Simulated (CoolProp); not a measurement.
CF3OCH3 (HFE-143m) along the isotherm 420 K: fugacity coefficient from the reference equation and from simpler models built on Tc = 377.9 K, pc = 3.645 MPa, ω = 0.289; each cubic takes its own stable root.

Computed with CoolProp (reference Helmholtz-energy equation of state, Akasaka 2012).

```json
[
 {"p (MPa)": "0.0173", "phase": "gas", "reference": "0.9988"},
 {"p (MPa)": "0.0328", "phase": "gas", "reference": "0.9977"},
 {"p (MPa)": "0.0621", "phase": "gas", "reference": "0.9957"},
 {"p (MPa)": "0.118", "phase": "gas", "reference": "0.9918"},
 {"p (MPa)": "0.223", "phase": "gas", "reference": "0.9846"},
 {"p (MPa)": "0.423", "phase": "gas", "reference": "0.9709"},
 {"p (MPa)": "0.803", "phase": "gas", "reference": "0.9451"},
 {"p (MPa)": "1.52", "phase": "gas", "reference": "0.8974"},
 {"p (MPa)": "2.88", "phase": "gas", "reference": "0.8101"},
 {"p (MPa)": "5.47", "phase": "supercritical", "reference": "0.6544"}
]
```

Q: How far does each simpler model (van der Waals, Redlich-Kwong, Soave-Redlich-Kwong, Peng-Robinson) lie from the reference over these 10 states: mean and median of the absolute difference, and the worst?

A: 
- van der Waals: mean 0.4 %, median 0.2 %, worst +1.4 % at 420 K and 2.88 MPa
- Redlich-Kwong: mean 0.1 %, median 0.0 %, worst -0.2 % at 420 K and 5.47 MPa
- Soave-Redlich-Kwong: mean 0.7 %, median 0.2 %, worst +3.8 % at 420 K and 5.47 MPa
- Peng-Robinson: mean 0.3 %, median 0.1 %, worst -0.9 % at 420 K and 2.88 MPa
